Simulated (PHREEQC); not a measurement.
Part of a PHREEQC output (ion-association model, wateq4f.dat) (species under 1e-09 mol/kgw left out):

```
Initial solution 1.

-----------------------------Solution composition------------------------------

	Elements           Molality       Moles

	C(4)              6.800e-04   6.800e-04
	Cd                6.900e-02   6.900e-02
	Cl                1.386e-01   1.386e-01
	Na                1.190e-03   1.190e-03
	Ni                6.500e-05   6.500e-05

----------------------------Description of solution----------------------------

                                       pH  =   6.837      Charge balance
                                       pe  =   4.000
                        Activity of water  =   0.997
                 Ionic strength (mol/kgw)  =   9.380e-02
                       Mass of water (kg)  =   1.000e+00
                 Total alkalinity (eq/kg)  =   6.800e-04
                       Total CO2 (mol/kg)  =   6.800e-04
                       Temperature (°C)  =  25.00
                  Electrical balance (eq)  =   1.113e-16
 Percent error, 100*(Cat-|An|)/(Cat+|An|)  =   0.00
                               Iterations  =  12
                                  Total H  = 1.110131e+02
                                  Total O  = 5.550824e+01

----------------------------Distribution of species----------------------------

                                               Log       Log       Log    mole V
   Species          Molality    Activity  Molality  Activity     Gamma  cm³/mol

   H+              1.758e-07   1.456e-07    -6.755    -6.837    -0.082      0.00
   OH-             8.950e-08   6.860e-08    -7.048    -7.164    -0.116     (0)
   H2O             5.551e+01   9.975e-01     1.744    -0.001     0.000     18.07
C(4)          6.800e-04
   HCO3-           4.575e-04   3.624e-04    -3.340    -3.441    -0.101     (0)
   CO2             1.164e-04   1.189e-04    -3.934    -3.925     0.009     (0)
   CdHCO3+         8.938e-05   7.015e-05    -4.049    -4.154    -0.105     (0)
   NiCO3           1.461e-05   1.493e-05    -4.835    -4.826     0.009     (0)
   NiHCO3+         1.099e-06   8.629e-07    -5.959    -6.064    -0.105     (0)
   CdCO3           5.556e-07   5.677e-07    -6.255    -6.246     0.009     (0)
   CO3-2           2.966e-07   1.167e-07    -6.528    -6.933    -0.405     (0)
   NaHCO3          1.866e-07   1.907e-07    -6.729    -6.720     0.009     (0)
   Ni(CO3)2-2      7.983e-09   3.029e-09    -8.098    -8.519    -0.421     (0)
   NaCO3-          2.568e-09   2.034e-09    -8.590    -8.692    -0.101     (0)
Cd            6.900e-02
   CdCl+           4.396e-02   3.450e-02    -1.357    -1.462    -0.105     (0)
   Cd+2            1.614e-02   6.122e-03    -1.792    -2.213    -0.421     (0)
   CdCl2           8.307e-03   8.489e-03    -2.081    -2.071     0.009     (0)
   CdCl3-          4.028e-04   3.161e-04    -3.395    -3.500    -0.105     (0)
   CdOHCl          9.557e-05   9.766e-05    -4.020    -4.010     0.009     (0)
   CdHCO3+         8.938e-05   7.015e-05    -4.049    -4.154    -0.105     (0)
   CdOH+           4.446e-06   3.489e-06    -5.352    -5.457    -0.105     (0)
   Cd2OH+3         9.261e-07   1.046e-07    -6.033    -6.980    -0.947     (0)
   CdCO3           5.556e-07   5.677e-07    -6.255    -6.246     0.009     (0)
   Cd(OH)2         1.257e-09   1.284e-09    -8.901    -8.891     0.009     (0)
Cl            1.386e-01
   Cl-             7.675e-02   5.902e-02    -1.115    -1.229    -0.114     (0)
   CdCl+           4.396e-02   3.450e-02    -1.357    -1.462    -0.105     (0)
   CdCl2           8.307e-03   8.489e-03    -2.081    -2.071     0.009     (0)
   CdCl3-          4.028e-04   3.161e-04    -3.395    -3.500    -0.105     (0)
   CdOHCl          9.557e-05   9.766e-05    -4.020    -4.010     0.009     (0)
   NiCl+           3.258e-06   2.557e-06    -5.487    -5.592    -0.105     (0)
   NiCl2           5.363e-07   5.480e-07    -6.271    -6.261     0.009     (0)
Na            1.190e-03
   Na+             1.190e-03   9.357e-04    -2.925    -3.029    -0.104     (0)
   NaHCO3          1.866e-07   1.907e-07    -6.729    -6.720     0.009     (0)
   NaCO3-          2.568e-09   2.034e-09    -8.590    -8.692    -0.101     (0)
Ni            6.500e-05
   Ni+2            4.547e-05   1.725e-05    -4.342    -4.763    -0.421     (0)
   NiCO3           1.461e-05   1.493e-05    -4.835    -4.826     0.009     (0)
   NiCl+           3.258e-06   2.557e-06    -5.487    -5.592    -0.105     (0)
   NiHCO3+         1.099e-06   8.629e-07    -5.959    -6.064    -0.105     (0)
   NiCl2           5.363e-07   5.480e-07    -6.271    -6.261     0.009     (0)
   NiOH+           2.079e-08   1.632e-08    -7.682    -7.787    -0.105     (0)
   Ni(CO3)2-2      7.983e-09   3.029e-09    -8.098    -8.519    -0.421     (0)

------------------------------Saturation indices-------------------------------

  Phase               SI** log IAP   log K(298 K,   1 atm)

  Bunsenite        -3.54      8.91   12.45  NiO
  Cd(gamma)       -23.80    -10.21   13.59  Cd
  Cd(OH)2          -2.19     11.46   13.65  Cd(OH)2
  Cd(OH)2(a)       -2.27     11.46   13.73  Cd(OH)2
  CdCl2            -3.99     -4.67   -0.68  CdCl2
  CdCl2:2.5H2O     -2.73     -4.67   -1.94  CdCl2:2.5H2O
  CdCl2:H2O        -2.96     -4.67   -1.71  CdCl2:H2O
  CdMetal         -23.70    -10.21   13.49  Cd
  CdOHCl           -0.13      3.39    3.52  CdOHCl
  CO2(g)           -2.46     -3.92   -1.47  CO2
  H2(g)           -21.67    -24.82   -3.15  H2
  H2O(g)           -1.51     -0.00    1.51  H2O
  Halite           -5.84     -4.26    1.58  NaCl
  Monteponite      -2.31     11.46   13.77  CdO
  Nahcolite        -5.92     -6.47   -0.55  NaHCO3
  Natron          -11.69    -13.00   -1.31  Na2CO3:10H2O
  Ni(OH)2          -1.89      8.91   10.80  Ni(OH)2
  O2(g)           -39.84    -42.73   -2.89  O2
  Otavite           2.95     -9.15  -12.10  CdCO3
  Thermonatrite   -13.12    -12.99    0.12  Na2CO3:H2O
  Trona           -18.67    -19.46   -0.80  NaHCO3:Na2CO3:2H2O

**For a gas, SI = log10(fugacity). Fugacity = pressure * phi / 1 atm.
  For ideal gases, phi = 1.
```

Problem. What share of the Cl does its main species hold, and what mean charge does dissolved Cl carry?

Solution. Cl- holds 55 % of the Cl; over all its species the charge per Cl is -0.24.

This is a speciation only: nothing precipitates in the calculation. Saturation is exceeded, for instance for Otavite; the values hold only as long as no solid forms. The database's nickel carbonate constants are estimates that later reviews lower a good deal. Rows of some solids may be left out of the saturation table. The pe isn't typed and stays at its default of 4, so the indices of metals, sulfur and redox gases mean little.
